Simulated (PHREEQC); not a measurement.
Part of a PHREEQC output (ion-association model, phreeqc.dat) (species under 1e-09 mol/kgw left out):

```
Initial solution 1.

-----------------------------Solution composition------------------------------

	Elements           Molality       Moles

	Cl                1.520e-01   1.520e-01
	Fe(2)             7.600e-02   7.600e-02
	Na                5.000e-05   5.000e-05
	S(-2)             3.200e-04   3.200e-04

----------------------------Description of solution----------------------------

                                       pH  =   4.628      Charge balance
                                       pe  =   4.000
    Specific Conductance (µS/cm,  30°C)  = 15066
                        Density (g/cm³)  =   1.00399
                               Volume (L)  =   1.00563
                        Activity of water  =   0.996
                 Ionic strength (mol/kgw)  =   2.192e-01
                       Mass of water (kg)  =   1.000e+00
                 Total alkalinity (eq/kg)  =   5.000e-05
                       Temperature (°C)  =  30.00
                  Electrical balance (eq)  =   5.844e-14
 Percent error, 100*(Cat-|An|)/(Cat+|An|)  =   0.00
                               Iterations  =  12
                                  Total H  = 1.110130e+02
                                  Total O  = 5.550622e+01

----------------------------Distribution of species----------------------------

                                               Log       Log       Log    mole V
   Species          Molality    Activity  Molality  Activity     Gamma  cm³/mol

   H+              2.973e-05   2.357e-05    -4.527    -4.628    -0.101      0.00
   H2O             5.551e+01   9.962e-01     1.744    -0.002     0.000     18.09
Cl            1.520e-01
   Cl-             1.476e-01   1.043e-01    -0.831    -0.982    -0.151     18.61
   FeCl+           4.394e-03   3.255e-03    -2.357    -2.487    -0.130     (0)
Fe(2)         7.600e-02
   Fe+2            7.157e-02   2.260e-02    -1.145    -1.646    -0.501    -20.90
   FeCl+           4.394e-03   3.255e-03    -2.357    -2.487    -0.130     (0)
   Fe(HS)2         3.854e-05   4.053e-05    -4.414    -4.392     0.022     (0)
   FeOH+           5.968e-07   4.363e-07    -6.224    -6.360    -0.136     (0)
   Fe(HS)3-        8.449e-09   6.260e-09    -8.073    -8.203    -0.130     (0)
Na            5.000e-05
   Na+             5.000e-05   3.707e-05    -4.301    -4.431    -0.130     -0.68
S(-2)         3.200e-04
   H2S             2.409e-04   2.533e-04    -3.618    -3.596     0.022     37.18
   Fe(HS)2         3.854e-05   4.053e-05    -4.414    -4.392     0.022     (0)
   HS-             2.034e-06   1.418e-06    -5.692    -5.848    -0.156     21.23
   Fe(HS)3-        8.449e-09   6.260e-09    -8.073    -8.203    -0.130     (0)

------------------------------Saturation indices-------------------------------

  Phase               SI** log IAP   log K(303 K,   1 atm)

  FeS(ppt)          1.05     -2.87   -3.92  FeS
  H2(g)           -17.31    -20.43   -3.11  H2
  H2O(g)           -1.38     -0.00    1.38  H2O
  H2S(g)           -2.49    -10.48   -7.98  H2S
  Halite           -6.99     -5.41    1.57  NaCl
  Mackinawite       1.78     -2.87   -4.65  FeS
  O2(g)           -47.02    -49.94   -2.93  O2
  Pyrite           22.26      3.91  -18.34  FeS2
  Sulfur            8.89     13.66    4.77  S

**For a gas, SI = log10(fugacity). Fugacity = pressure * phi / 1 atm.
  For ideal gases, phi = 1.
```

Problem. What share of the S does its main species hold, and what mean charge does dissolved S carry?

Solution. H2S holds 75 % of the S; over all its species the charge per S is -0.01.

No solid was allowed to form. Saturation is exceeded, for instance for Mackinawite, FeS(ppt); the values hold only as long as no solid forms. Rows of some solids may be left out of the saturation table. The pe isn't typed and stays at its default of 4, so the indices of metals, sulfur and redox gases mean little.
